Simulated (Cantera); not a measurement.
An isothermal, constant-pressure homogeneous reactor starts with CH4 : CO2 = 1.4 : 0.38 (molar parts), at 1875 K and 18.8 atm.

Detailed kinetics in Cantera: GRI-Mech 3.0 (53 species, 325 reactions). GRI-Mech 3.0 stops at C3 and has no aromatics, soot or wall deposition, so with more carbon than oxygen in the feed, carbon stays in small species such as C2H2 where larger ones or solid carbon would form. The pressure lies above the range GRI-Mech 3.0 was tuned for (to about 10 atm).

x: mole fraction; the columns are a selection and need not sum to one.

| t (s) | x CH4 | x CO2 | x C2H2 | x OH | x C2H | x CH2O | x H2O2 |
|---|---|---|---|---|---|---|---|
| 0.000200 | 0.293 | 0.126 | 0.119 | 7.42e-7 | 2.99e-7 | 5.96e-6 | <1e-12 |
| 0.000486 | 0.175 | 0.0721 | 0.152 | 1.28e-6 | 3.83e-7 | 3.68e-6 | 1.52e-12 |
| 0.00118 | [?] | [?] | 0.167 | 1.78e-6 | 4.35e-7 | [?] | 2.91e-12 |
| 0.00287 | 0.0888 | 0.00780 | 0.162 | 1.68e-6 | 4.22e-7 | 2.09e-6 | 2.55e-12 |
| 0.00697 | 0.0884 | 0.00594 | 0.144 | 1.17e-6 | 3.66e-7 | 1.68e-6 | 1.25e-12 |
| 0.0169 | 0.0879 | 0.00343 | 0.122 | 5.90e-7 | 3.02e-7 | 1.30e-6 | <1e-12 |
| 0.0412 | 0.0866 | [?] | 0.106 | [?] | 2.55e-7 | 1.10e-6 | <1e-12 |
| 0.100 | 0.0859 | 6.94e-5 | 0.0999 | 1.06e-8 | 2.39e-7 | 1.04e-6 | <1e-12 |
| 0.243 | 0.0858 | 2.21e-6 | 0.0995 | 3.41e-10 | 2.38e-7 | 1.04e-6 | <1e-12 |
| 0.590 | 0.0858 | 2.10e-6 | 0.0995 | 3.26e-10 | 2.38e-7 | 1.04e-6 | <1e-12 |
| 1.43 | 0.0858 | 2.10e-6 | 0.0995 | 3.26e-10 | 2.38e-7 | 1.04e-6 | <1e-12 |
| 3.49 | 0.0858 | 2.10e-6 | 0.0995 | 3.26e-10 | 2.38e-7 | 1.04e-6 | <1e-12 |
| 8.47 | 0.0858 | 2.10e-6 | 0.0995 | 3.26e-10 | 2.38e-7 | 1.04e-6 | <1e-12 |
| 20.6 | 0.0858 | 2.10e-6 | 0.0995 | 3.26e-10 | 2.38e-7 | 1.04e-6 | <1e-12 |
| 50.0 | 0.0858 | 2.10e-6 | 0.0995 | 3.26e-10 | 2.38e-7 | 1.04e-6 | <1e-12 |

Fill in the missing entries.


- 0.00118, x CH4: 0.107
- 0.00118, x CO2: 0.0226
- 0.00118, x CH2O: 2.62e-6
- 0.0412, x CO2: 0.00102
- 0.0412, x OH: 1.60e-7
